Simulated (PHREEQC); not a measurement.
PHREEQC input (ion-association model, phreeqc.dat):

```
SOLUTION 1
  temp 43
  units mol/kgw
  pH 7 charge
  S(6) 0.01
  N(5) 0.051
  Al 0.017
  C(4) 1.8e-05
END
```

Output (species under 1e-12 mol/kgw left out):

```
Initial solution 1.

-----------------------------Solution composition------------------------------

	Elements           Molality       Moles

	Al                1.700e-02   1.700e-02
	C(4)              1.800e-05   1.800e-05
	N(5)              5.100e-02   5.100e-02
	S(6)              1.000e-02   1.000e-02

----------------------------Description of solution----------------------------

                                       pH  =   1.824      Charge balance
                                       pe  =   4.000
    Specific Conductance (µS/cm,  43°C)  = 14101
                        Density (g/cm³)  =   0.99437
                               Volume (L)  =   1.01029
                        Activity of water  =   0.998
                 Ionic strength (mol/kgw)  =   9.015e-02
                       Mass of water (kg)  =   1.000e+00
                 Total alkalinity (eq/kg)  =  -2.000e-02
                       Total CO2 (mol/kg)  =   1.800e-05
                       Temperature (°C)  =  43.00
                  Electrical balance (eq)  =   2.697e-15
 Percent error, 100*(Cat-|An|)/(Cat+|An|)  =   0.00
                               Iterations  =  12
                                  Total H  = 1.110325e+02
                                  Total O  = 5.569926e+01

----------------------------Distribution of species----------------------------

                                               Log       Log       Log    mole V
   Species          Molality    Activity  Molality  Activity     Gamma  cm³/mol

   H+              1.816e-02   1.499e-02    -1.741    -1.824    -0.083      0.00
   OH-             3.104e-12   2.369e-12   -11.508   -11.625    -0.117     -3.38
   H2O             5.551e+01   9.985e-01     1.744    -0.001     0.000     18.18
Al            1.700e-02
   Al+3            1.067e-02   1.891e-03    -1.972    -2.723    -0.751    -42.25
   AlSO4+          6.165e-03   4.793e-03    -2.210    -2.319    -0.109     (0)
   Al(SO4)2-       1.357e-04   1.055e-04    -3.867    -3.977    -0.109     (0)
   AlHSO4+2        2.092e-05   7.773e-06    -4.680    -5.109    -0.430     (0)
   AlOH+2          9.982e-06   3.867e-06    -5.001    -5.413    -0.412    -27.74
   Al(OH)2+        1.050e-08   8.282e-09    -7.979    -8.082    -0.103     (0)
C(4)          1.800e-05
   CO2             1.800e-05   1.838e-05    -4.745    -4.736     0.009     35.31
   HCO3-           7.921e-10   6.249e-10    -9.101    -9.204    -0.103     26.02
   (CO2)2          1.038e-11   1.059e-11   -10.984   -10.975     0.009     70.62
N(5)          5.100e-02
   NO3-            5.100e-02   3.852e-02    -1.292    -1.414    -0.122     31.10
S(6)          1.000e-02
   AlSO4+          6.165e-03   4.793e-03    -2.210    -2.319    -0.109     (0)
   HSO4-           1.826e-03   1.425e-03    -2.739    -2.846    -0.107     41.39
   SO4-2           1.717e-03   6.433e-04    -2.765    -3.192    -0.426     17.10
   Al(SO4)2-       1.357e-04   1.055e-04    -3.867    -3.977    -0.109     (0)
   AlHSO4+2        2.092e-05   7.773e-06    -4.680    -5.109    -0.430     (0)

------------------------------Saturation indices-------------------------------

  Phase               SI** log IAP   log K(316 K,   1 atm)

  Al(OH)3(a)       -6.95      2.75    9.69  Al(OH)3
  CO2(g)           -3.08     -4.74   -1.65  CO2
  Gibbsite         -4.41      2.75    7.16  Al(OH)3
  H2(g)           -11.74    -14.87   -3.13  H2
  H2O(g)           -1.07     -0.00    1.07  H2O
  O2(g)           -54.16    -57.16   -3.00  O2

**For a gas, SI = log10(fugacity). Fugacity = pressure * phi / 1 atm.
  For ideal gases, phi = 1.
```

This is a speciation only: nothing precipitates in the calculation. Constants without temperature data keep their 25 °C values here. Rows of some solids may be left out of the saturation table. The pe isn't typed and stays at its default of 4, so the indices of metals, sulfur and redox gases mean little. The printed conductance leaves out ions that have no diffusion coefficient in the database. Solids whose constants lack an enthalpy keep their 25 °C log K in the table.
